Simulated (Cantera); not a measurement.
Cantera with NASA thermochemical tables; ideal gases at 1 bar, condensed phases pure. Values are per mole of reaction as written; species without (g) are pure solids or liquids, kept so even where they would boil at 1 bar.

**Question.** Between 300 and 1850 K, where is each reaction favourable under standard conditions?
- 2 F(g) + SrCl₂ → SrF₂ + Cl₂(g)

**Answer.** 
- 2 F(g) + SrCl₂ → SrF₂ + Cl₂(g): ΔG° is -509 kJ at 300 K and -274 kJ at 1850 K; it stays negative (K > 1). ΔH° is -548 kJ and ΔS° -148 J/K at 1850 K.
